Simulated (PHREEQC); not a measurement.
KOH is added in steps, without added water, to 1 kg of water holding 15 mmol/kgw KHCO3, 11 mmol/kgw Na2HPO4 and 0.038 mmol/kgw KCl, at 25 °C. Oxygen alone is held at its pressure in air (log pO2 = -0.68). No CO2 enters from the air. Only these solids could form: Halite, Nahcolite, Natron.

Base run: PHREEQC, ion-association model, wateq4f.dat. Each further column changes one thing. The table gives pH.

```
KOH added (mol)   base  0.027 mol/kgw (NH4)2HPO4 added  KHCO3 from 0.015 to 0.0165 mol/kgw  KHCO3 replaced by NaHCO3 at the same molality  no solid may form
---------------  -----  ------------------------------  ----------------------------------  ---------------------------------------------  -----------------
0                 8.47                             ___                                8.45                                           8.44               8.47
0.002031          9.22                            8.20                                9.17                                           9.18               9.22
0.003656          9.51                            8.33                                9.46                                           9.47               9.51
0.005687          9.77                            8.47                                9.71                                           9.74               9.77
0.007313          9.96                             ___                                9.88                                           9.92               9.96
0.009344         10.17                             ___                               10.08                                          10.14              10.17
0.01097          10.35                             ___                               10.24                                          10.32              10.35
0.013            10.59                             ___                               10.45                                          10.57              10.59
```

### Question
Complete the blanks.

### Answer

- 0, 0.027 mol/kgw (NH4)2HPO4 added: 8.03
- 0.007313, 0.027 mol/kgw (NH4)2HPO4 added: 8.56
- 0.009344, 0.027 mol/kgw (NH4)2HPO4 added: 8.67
- 0.01097, 0.027 mol/kgw (NH4)2HPO4 added: 8.74
- 0.013, 0.027 mol/kgw (NH4)2HPO4 added: 8.83

H3PO4, which wateq4f.dat lacks, is added to it with the constant of phreeqc.dat. Carbamate, which ammonia and carbonate form, is missing from the database.
